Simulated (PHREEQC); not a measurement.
PHREEQC input (ion-association model, phreeqc.dat):

```
SOLUTION 1
  temp 25
  units mol/kgw
  pH 7 charge
  Cl 1.3
  S(6) 0.003744
  Zn 4.4e-05
  Mg 0.0037
END
```

Output (species under 1e-10 mol/kgw left out):

```
Initial solution 1.

-----------------------------Solution composition------------------------------

	Elements           Molality       Moles

	Cl                1.300e+00   1.300e+00
	Mg                3.700e-03   3.700e-03
	S(6)              3.744e-03   3.744e-03
	Zn                4.400e-05   4.400e-05

----------------------------Description of solution----------------------------

                                       pH  =   0.020      Charge balance
                                       pe  =   4.000
    Specific Conductance (µS/cm,  25°C)  = 329148
                        Density (g/cm³)  =   1.01948
                               Volume (L)  =   1.02783
                        Activity of water  =   0.956
                 Ionic strength (mol/kgw)  =   1.308e+00
                       Mass of water (kg)  =   1.000e+00
                 Total alkalinity (eq/kg)  =  -1.300e+00
                       Temperature (°C)  =  25.00
                  Electrical balance (eq)  =   1.176e-08
 Percent error, 100*(Cat-|An|)/(Cat+|An|)  =   0.00
                               Iterations  =  10
                                  Total H  = 1.123124e+02
                                  Total O  = 5.552119e+01

----------------------------Distribution of species----------------------------

                                               Log       Log       Log    mole V
   Species          Molality    Activity  Molality  Activity     Gamma  cm³/mol

   H+              1.296e+00   9.542e-01     0.113    -0.020    -0.133      0.00
   H2O             5.551e+01   9.557e-01     1.744    -0.020     0.000     18.07
Cl            1.300e+00
   Cl-             1.300e+00   7.752e-01     0.114    -0.111    -0.225     19.07
   ZnCl4-2         9.296e-06   1.438e-06    -5.032    -5.842    -0.811    153.60
   ZnCl+           8.966e-06   5.243e-06    -5.047    -5.280    -0.233    -18.13
   ZnCl3-          6.330e-06   3.701e-06    -5.199    -5.432    -0.233      7.87
   ZnCl2           3.149e-06   4.255e-06    -5.502    -5.371     0.131    102.03
Mg            3.700e-03
   Mg+2            3.694e-03   1.170e-03    -2.433    -2.932    -0.499    -19.99
   MgSO4           6.494e-06   8.776e-06    -5.188    -5.057     0.131      5.84
S(6)          3.744e-03
   HSO4-           3.504e-03   2.969e-03    -2.455    -2.527    -0.072     41.21
   SO4-2           2.334e-04   3.200e-05    -3.632    -4.495    -0.863     18.71
   MgSO4           6.494e-06   8.776e-06    -5.188    -5.057     0.131      5.84
   ZnSO4           1.395e-08   1.885e-08    -7.855    -7.725     0.131     21.71
Zn            4.400e-05
   Zn+2            1.625e-05   2.513e-06    -4.789    -5.600    -0.811    -23.86
   ZnCl4-2         9.296e-06   1.438e-06    -5.032    -5.842    -0.811    153.60
   ZnCl+           8.966e-06   5.243e-06    -5.047    -5.280    -0.233    -18.13
   ZnCl3-          6.330e-06   3.701e-06    -5.199    -5.432    -0.233      7.87
   ZnCl2           3.149e-06   4.255e-06    -5.502    -5.371     0.131    102.03
   ZnSO4           1.395e-08   1.885e-08    -7.855    -7.725     0.131     21.71

------------------------------Saturation indices-------------------------------

  Phase               SI** log IAP   log K(298 K,   1 atm)

  H2(g)            -8.09    -11.19   -3.10  H2
  H2O(g)           -1.52     -0.02    1.50  H2O
  O2(g)           -67.15    -70.04   -2.89  O2
  Zn(OH)2(e)      -17.10     -5.60   11.50  Zn(OH)2

**For a gas, SI = log10(fugacity). Fugacity = pressure * phi / 1 atm.
  For ideal gases, phi = 1.
```

This is a speciation only: nothing precipitates in the calculation. Ionic strength above about 0.7 mol/kgw puts this run outside the model's range. Complexes and solids missing from the database can't appear. Rows of some solids may be left out of the saturation table. The pe isn't typed and stays at its default of 4, so the indices of metals, sulfur and redox gases mean little.
